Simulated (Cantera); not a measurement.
Feed: 1 mol Ti(NMe2)4, 2.2 mol O2, 3.5 mol N2, equilibrated at 41.0 mbar.

Cantera equilibrium calculation (NASA polynomials, part measured and part estimated; ideal gas, pure solids and liquids). Candidate condensed phases: C, C6H6, C7H8, C8H18, H2O, Ti, TiC, TiN, TiO, TiO2, Ti2O3, Ti3O5, Ti4O7; 139 gas species. The feed counts by its element totals alone. TiC: taken at fixed stoichiometry. Rates play no part. All values below are at 1825 K.

Base state: H2 0.545, N2 0.250, CO 0.201, HCN 0.00255, H 0.00161, C2H2 (acetylene) 0.000117, HNC 0.000102 (mole fractions); condensed: C(graphite) + TiC(s).

**Question.** What changes in the equilibrium state with this change: O2 from 2.2 to 0.4 mol?

**Answer.** 
```csv
species,before,after
H2,0.545,0.653
N2,0.250,0.299
CO,0.201,0.0437
CH4,8.64e-6,1.24e-5
C2H2 (acetylene),0.000117,0.000140
HNC,0.000102,0.000123
HCN,0.00255,0.00306
H,0.00161,0.00176
"C(graphite), mol",2.54,6.14
"TiC(s), mol",1.00,1.00
```
